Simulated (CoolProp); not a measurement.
A single-stage vapour-compression cycle with the fluid: evaporating at 213.15 K (dew point), condensing at 266.15 K (bubble point), superheat 0 K, subcooling 2 K, compressor efficiency 0.8, no pressure losses. The same conditions are run with several fluids, on thermodynamics alone (safety and materials aside).

Model: reference Helmholtz-energy equation of state of each fluid (fluoroethane (R161): Wu 2012; nitrous oxide: Lemmon 2006; R1234yf: Lemmon 2022; ethylene: Smukala 2000; R125: Lemmon 2005; CH2F2 (R32): Tillner-Roth 1997), in CoolProp.

**Question.** Rank fluoroethane (R161), nitrous oxide, R1234yf, ethylene, R125, CH2F2 (R32) by cooling COP, highest first.

**Answer.** fluoroethane (R161) (2.66), R1234yf (2.57), CH2F2 (R32) (2.55), R125 (2.49), nitrous oxide (2.37), ethylene (2.07)

```tsv
fluid	pressure ratio	discharge temperature (K)	refrigerating effect (kJ/kg)	volumetric capacity (kJ/m³)
fluoroethane (R161)	10.8	330.1	347	304
nitrous oxide	6.04	345.3	243	2800
R1234yf	11.8	284.2	135	185
ethylene	4.62	318.4	251	3460
R125	9.83	284.9	112	423
CH2F2 (R32)	9.94	364.9	308	606
```
